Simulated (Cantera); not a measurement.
An isothermal, constant-pressure homogeneous reactor starts with 0.238 % C2H4, 0.427 % O2, 99.3 % N2, equivalence ratio 1.7, at 1050 K and 10500 Torr.

Detailed kinetics in Cantera: GRI-Mech 3.0 (53 species, 325 reactions). GRI-Mech 3.0 was tuned for natural gas; its chemistry of ethylene as a main component is partial and can be far from experiment. The pressure lies above the range GRI-Mech 3.0 was tuned for (to about 10 atm).

One state of this run: x C2H4 = 0.000283; x O2 = 0.000354; x H2 = 0.000634; x HO2 = 1.04e-6; x CH2O = 1.75e-5. x: mole fraction; the columns are a selection and need not sum to one.

Which value of t (s) does it belong to?
A) 0.102
B) 0.0485
C) 0.215
D) 0.0110

C, 0.215
